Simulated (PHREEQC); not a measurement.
Part of a PHREEQC output (ion-association model, phreeqc.dat) (species under 1e-09 mol/kgw left out):

```
Initial solution 1.

-----------------------------Solution composition------------------------------

	Elements           Molality       Moles

	F                 2.500e-02   2.500e-02
	N(-3)             2.000e-03   2.000e-03
	Si                1.000e-03   1.000e-03

----------------------------Description of solution----------------------------

                                       pH  =   2.482      Charge balance
                                       pe  =   4.000
    Specific Conductance (µS/cm,  25°C)  = 1488
                        Density (g/cm³)  =   0.99733
                               Volume (L)  =   1.00324
                        Activity of water  =   1.000
                 Ionic strength (mol/kgw)  =   6.562e-03
                       Mass of water (kg)  =   1.000e+00
                 Total alkalinity (eq/kg)  =  -2.300e-02
                       Temperature (°C)  =  25.00
                  Electrical balance (eq)  =  -1.519e-12
 Percent error, 100*(Cat-|An|)/(Cat+|An|)  =  -0.00
                               Iterations  =   8
                                  Total H  = 1.110394e+02
                                  Total O  = 5.550622e+01

----------------------------Distribution of species----------------------------

                                               Log       Log       Log    mole V
   Species          Molality    Activity  Molality  Activity     Gamma  cm³/mol

   H+              3.562e-03   3.299e-03    -2.448    -2.482    -0.033      0.00
   H2O             5.551e+01   9.996e-01     1.744    -0.000     0.000     18.07
F             2.500e-02
   HF              1.524e-02   1.526e-02    -1.817    -1.816     0.001     12.50
   F-              3.365e-03   3.085e-03    -2.473    -2.511    -0.038     -1.27
   SiF6-2          1.000e-03   7.147e-04    -3.000    -3.146    -0.146     42.76
   HF2-            1.968e-04   1.807e-04    -3.706    -3.743    -0.037     22.11
N(-3)         2.000e-03
   NH4+            2.000e-03   1.829e-03    -2.699    -2.738    -0.039     18.01
Si            1.000e-03
   SiF6-2          1.000e-03   7.147e-04    -3.000    -3.146    -0.146     42.76
   H4SiO4          4.609e-09   4.616e-09    -8.336    -8.336     0.001     52.08

------------------------------Saturation indices-------------------------------

  Phase               SI** log IAP   log K(298 K,   1 atm)

  Chalcedony       -4.78     -8.34   -3.55  SiO2
  H2(g)           -13.01    -16.11   -3.10  H2
  H2O(g)           -1.50     -0.00    1.50  H2O
  NH3(g)          -11.30     -9.50    1.80  NH3
  O2(g)           -57.26    -60.15   -2.89  O2
  Quartz           -4.35     -8.34   -3.98  SiO2
  SiO2(a)          -5.62     -8.34   -2.71  SiO2

**For a gas, SI = log10(fugacity). Fugacity = pressure * phi / 1 atm.
  For ideal gases, phi = 1.
```

### Question
What share of the F does its main species hold, and what mean charge does dissolved F carry?

### Answer
HF holds 61 % of the F; over all its species the charge per F is -0.22.

This is a speciation only: nothing precipitates in the calculation. Species that the database lacks are ignored. SiF6-2 is the database's only silicon fluoride. Rows of some solids may be left out of the saturation table. The pe isn't typed and stays at its default of 4, so the indices of metals, sulfur and redox gases mean little. The printed conductance leaves out ions that have no diffusion coefficient in the database.
